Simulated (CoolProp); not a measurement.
The fluid at 293.15 K and 0.162 MPa is compressed adiabatically to 0.991 MPa with isentropic efficiency 0.7. The same conditions are run with several fluids, on thermodynamics alone (safety and materials aside).

Model: reference Helmholtz-energy equation of state of each fluid (dimethyl ether: Wu 2011; R124: de Vries 1995; R407C: Lemmon 2003; cyclopropane: Polt 1992; CHF3 (R23): Penoncello 2003), in CoolProp. The equations of Platzer and Polt are older, rougher fits. Blends and air are pseudo-pure fits.

Problem. Rank dimethyl ether, R124, R407C, cyclopropane, CHF3 (R23) by work (kJ/kg), highest first.

Solution. cyclopropane (163), dimethyl ether (145), CHF3 (R23) (102), R407C (77.7), R124 (45.5)

```csv
fluid,final temperature (K),final density (kg/m³)
dimethyl ether,393.2,15.1
R124,363.2,52.2
R407C,387.0,28.3
cyclopropane,403.0,13.3
CHF3 (R23),422.3,20.2
```
